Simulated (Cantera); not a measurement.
Input: 1 mol SiC, 0.9 mol CO2, 83 mol N2, held at 1250 K and 4.10 Pa.

These are equilibrium values from Cantera (NASA tables, ideal gas, pure condensed phases), not measurements of a reactor. Candidate condensed phases: C, Si, SiC, SiO2, Si2N2O, Si3N4; 34 gas species. N2 is the only nitrogen source here; it is nearly inert below about 1500 K, so the nitride shown seldom forms there in practice. Mutual solubility and eutectic melting of coexisting phases are not modelled. The numbers say what is thermodynamically allowed, not how fast it happens.

Base state: N2 0.982, CO 0.0178, SiO 1.55e-5 (mole fractions); condensed: SiC(s) + Si2N2O(s).

Q: What changes in the equilibrium state with this change: SiC replaced by Si?

A: 
| species | before | after |
|---|---|---|
| N2 | 0.982 | 0.989 |
| CO | 0.0178 | 0.0108 |
| SiO | 1.55e-5 | 0.000490 |
| SiC(s), mol | 0.400 | 0 |
| Si2N2O(s), mol | 0.299 | 0.353 |
| SiO2(β-quartz), mol | 0 | 0.253 |
The tables hold silica as quartz up to 1696 K and as liquid above; real silica turns to tridymite and cristobalite and melts near 1996 K.
